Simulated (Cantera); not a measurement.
Predominance diagram of Ti at 1552 °C against the partial pressures of O2 and N2 (log10, bar). Standard-state values (1 bar) from the NASA 1993 polynomials, evaluated with Cantera. Candidates: Ti(β), TiN(s), TiO(s), TiO2(rutile), Ti2O3(s), Ti3O5(s), Ti4O7(s). Only these pure phases compete in this equilibrium. TiN, TiO: taken at fixed stoichiometry. Not in the tables: Magnéli phases beyond Ti4O7, Ti2N.

Q: Which phase is stable at these pairs, and which metal-bearing vapour leads over it? (-3.8, -8.8); (-3.1, -2.7); (-1.5, -2.7); (-6.1, -6.3); (-5.4, -2.7); (-6.9, -5.1); (-8.4, -5.1)

A: 
| log p(O2) | log p(N2) | phase | chief vapour | log p (bar) |
|---|---|---|---|---|
| -3.8 | -8.8 | TiO2(rutile) | TiO2 | -8.2 |
| -3.1 | -2.7 | TiO2(rutile) | TiO2 | -8.2 |
| -1.5 | -2.7 | TiO2(rutile) | TiO2 | -8.2 |
| -6.1 | -6.3 | TiO2(rutile) | TiO2 | -8.2 |
| -5.4 | -2.7 | TiO2(rutile) | TiO2 | -8.2 |
| -6.9 | -5.1 | TiO2(rutile) | TiO2 | -8.2 |
| -8.4 | -5.1 | TiO2(rutile) | TiO2 | -8.2 |
